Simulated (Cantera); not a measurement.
Cantera run:

```python
import numpy as np
import cantera as ct

gas_names = """
    Electron C C+ C- CF CF+ CF2 CF2+ CF3 CF3+ CF4 CH CH+ CHF3 CH2 CH2F2 CH3 CH3F CH4 C2 C2+ C2- C2F2
    C2F4 C2H C2HF C2H2,acetylene C2H2,vinylidene C2H3,vinyl C2H4 C2H5 C2H6 C3 C3H3,propargyl C3H4,allene
    C3H4,propyne C3H4,cyclo- C3H5,allyl C3H6,propylene C3H6,cyclo- C3H7,n-propyl C3H7,i-propyl C3H8 C4
    C4H2 C4H4,1,3-cyclo- C4H6,butadiene C4H6,2-butyne C4H6,cyclo- C4H8,1-butene C4H8,cis2-buten
    C4H8,tr2-butene C4H8,isobutene C4H8,cyclo- C4H9,n-butyl C4H9,i-butyl C4H9,s-butyl C4H9,t-butyl
    C4H10,isobutane C4H10,n-butane C5 C5H6,1,3cyclo- C5H8,cyclo- C5H10,1-pentene C5H10,cyclo-
    C5H11,pentyl C5H11,t-pentyl C5H12,n-pentane C5H12,i-pentane CH3C(CH3)2CH3 C6H2 C6H5,phenyl C6H6
    C6H10,cyclo- C6H12,1-hexene C6H12,cyclo- C6H13,n-hexyl C7H7,benzyl C7H8 C7H14,1-heptene
    C7H15,n-heptyl C7H16,n-heptane C8H8,styrene C8H10,ethylbenz C8H16,1-octene C8H17,n-octyl
    C8H18,isooctane C8H18,n-octane C9H19,n-nonyl C10H8,naphthale C10H21,n-decyl C12H9,o-bipheny
    C12H10,bipheny F F+ F- F2 H H+ H- HF H2 H2+ H2- H2F2 H3F3 H4F4 H5F5 H6F6 H7F7
""".split()
cond_names = """
    C(gr) C6H6(L) C7H8(L) C8H18(L),n-octa
""".split()


def load(file, names, dense=False):
    # The tables refer to 1 bar. Condensed volumes are neglected.
    table = {s.name: s for s in ct.Species.list_from_file(file)}
    out = []
    for n in names:
        d = dict(table[n].input_data)
        d["thermo"] = dict(d["thermo"], **{"reference-pressure": 1e5})
        if dense:
            d["equation-of-state"] = {"model": "constant-volume", "density": "1e6 g/cm^3"}
        out.append(ct.Species.from_dict(d))
    return out


gas = ct.Solution(thermo="ideal-gas", species=load("nasa_gas.yaml", gas_names))
cond = {s.name: ct.Solution(thermo="fixed-stoichiometry", species=[s], name=s.name)
        for s in load("nasa_condensed.yaml", cond_names, dense=True)}
atoms = {
    'CHF3': {'C': 1, 'H': 1, 'F': 3},
    'F2': {'F': 2},
    'H2': {'H': 2},
}
top_T = {'C(gr)': 4500}  # K; cautious upper limits of use, not melting points


def equilibrate(T, P, feed):
    n = {}
    for name, mol in feed.items():
        for a, k in atoms[name].items():
            n[a] = n.get(a, 0.0) + k * mol
    gas.TPX = T, P, n
    mass = sum(n.values()) * gas.mean_molecular_weight
    gas.equilibrate("TP")
    valid = [c for c in cond.values() if c.min_temp <= T <= top_T.get(c.name, c.max_temp)]
    mix = ct.Mixture([(gas, mass / gas.mean_molecular_weight)] + [(c, 0.0) for c in valid])
    mix.T, mix.P = T, P
    mix.equilibrate("TP", solver="vcs", rtol=1e-11, max_steps=5000)
    return mix


results = []
feed = {'CHF3': 1, 'F2': 1.1, 'H2': 1.9}  # mol
P = 1100  # Pa
for T in [3000, 3500, 4000, 4500, 5000]:
    mix = equilibrate(T, P, feed)
    results.append((T, P, feed, dict(zip(mix.species_names, mix.species_moles))))

top = {s: max(r[3][s] / sum(r[3][g] for g in gas_names) for r in results) for s in gas_names}
cols = sorted((s for s in top if top[s] > 0.0001), key=lambda s: -top[s])[:8]
seen = [c for c in cond_names if any(r[3].get(c, 0) > 1e-12 for r in results)]
print("log10 of partial pressures in bar; condensed amounts in mol")
print(f"{'T/K':>10s}" + "".join(f"{s[:9]:>10s}" for s in cols + seen))
for T, P, feed, n in results:
    ng = sum(n[g] for g in gas_names)
    print(f"{T:10.4g}" + "".join(f"{np.log10(max(n[s] / ng * P / 1e5, 1e-99)):10.3f}" for s in cols)
          + "".join(f"{n.get(c, 0):10.4g}" for c in seen))
```

It prints:

```
log10 of partial pressures in bar; condensed amounts in mol
       T/K        HF         F         H         C        C3        CF        C2        H2     C(gr)
      3000    -2.094    -2.833    -3.072    -4.295    -3.506    -3.770    -4.499    -4.541    0.3111
      3500    -2.555    -2.416    -2.466    -3.300    -3.852    -3.745    -4.030    -4.475         0
      4000    -3.427    -2.301    -2.337    -3.025    -5.532    -4.399    -4.624    -5.078         0
      4500    -4.269    -2.286    -2.321    -3.004    -7.417    -5.178    -5.470    -5.720         0
      5000    -4.965    -2.285    -2.319    -3.002    -8.970    -5.829    -6.179    -6.255         0
```

Method: chemical equilibrium by Gibbs-energy minimisation in Cantera with the NASA 1993 tables (ideal gas, pure condensed phases).
